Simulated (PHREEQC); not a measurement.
Predominance of As at 25 °C: total As 0.0003 mol/kgw, in an inert sodium salt; pH is set by adding NaOH or an inert acid, and the ionic strength runs from 0.0019 to 0.14 mol/kgw over the map. No CO2 enters from the air. The second axis is pe, inside the stability field of water, with full redox equilibrium. Solids allowed: Arsenolite, As_native. Others were left out.  Each point names the form that holds most of the As.

Equilibrium calculation in PHREEQC: ion-association model, wateq4f.dat.

**Question.** Which form predominates at each of these points? (1) pH 5, pe -1 (Eh -0.06 V); (2) pH 1, pe 12 (Eh 0.71 V); (3) pH 1, pe 0 (Eh 0.00 V); (4) pH 2, pe 3 (Eh 0.18 V); (5) pH 1, pe 11 (Eh 0.65 V); (6) pH 10, pe 7 (Eh 0.41 V); (7) pH 6, pe 4 (Eh 0.24 V).

**Answer.** (1) H3AsO3 (aq); (2) H3AsO4 (aq); (3) As_native (solid); (4) H3AsO3 (aq); (5) H3AsO4 (aq); (6) HAsO4-2; (7) H2AsO4-.

Phases and species missing from the database can't appear, and slow reactions may keep a real system off this map.
